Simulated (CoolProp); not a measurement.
A single-stage vapour-compression cycle with the fluid: evaporating at 305.15 K (dew point), condensing at 338.15 K (bubble point), superheat 8 K, subcooling 0 K, compressor efficiency 0.9, no pressure losses. The same conditions are run with several fluids, on thermodynamics alone (safety and materials aside).

Values from CoolProp's reference Helmholtz-energy equation of state of each fluid (isobutane: Bücker 2006; cyclopropane: Polt 1992; the fluoroketone C6F12O (FK-5-1-12): McLinden 2015; CF3OCH3 (HFE-143m): Akasaka 2012; R1234yf: Lemmon 2022; hydrogen sulfide: Lemmon 2006). The equations of Platzer and Polt are older, rougher fits.

| fluid | cooling COP | pressure ratio | discharge temperature (K) | refrigerating effect (kJ/kg) | volumetric capacity (kJ/m³) |
|---|---|---|---|---|---|
| isobutane | 6.85 | 2.28 | 342.2 | 250 | 2660 |
| cyclopropane | 6.94 | 2.15 | 356.0 | 324 | 5260 |
| the fluoroketone C6F12O (FK-5-1-12) | … | 3.17 | 338.1 | … | 427 |
| CF3OCH3 (HFE-143m) | 6.48 | 2.28 | 347.3 | 128 | 4100 |
| R1234yf | 6.08 | 2.22 | … | 97.9 | 4290 |
| hydrogen sulfide | … | 2.01 | 379.7 | 330 | 12600 |

Question: Some entries are withheld; supply them.

Answer: 
- the fluoroketone C6F12O (FK-5-1-12), cooling COP: 6.39
- the fluoroketone C6F12O (FK-5-1-12), refrigerating effect (kJ/kg): 62.9
- R1234yf, discharge temperature (K): 345.1
- hydrogen sulfide, cooling COP: 6.28

The compression ends wet for: the fluoroketone C6F12O (FK-5-1-12).
